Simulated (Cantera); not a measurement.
A closed system holds: 1 mol Al₂O₃, 0.12 mol MgO, 0.27 mol H₂O, equilibrated at 18.0 Pa.

These are equilibrium values from Cantera (NASA tables, ideal gas, pure condensed phases), not measurements of a reactor. Candidate condensed phases: Al, Al₂O₃, H₂O, Mg, MgAl₂O₄, MgO, Mg(OH)₂; 25 gas species. Mutual solubility and eutectic melting of coexisting phases are not modelled. Condensed phases not in the tables: alloys, solid solutions and most ternary compounds. The numbers say what is thermodynamically allowed, not how fast it happens.

At 2050 K, list the 5 most abundant gas species with their mole fractions, and the condensed phases.

H₂O 0.734, H₂ 0.104, H 0.0546, O₂ 0.0480, OH 0.0420. Condensed: Al₂O₃(s) + MgAl₂O₄(s).
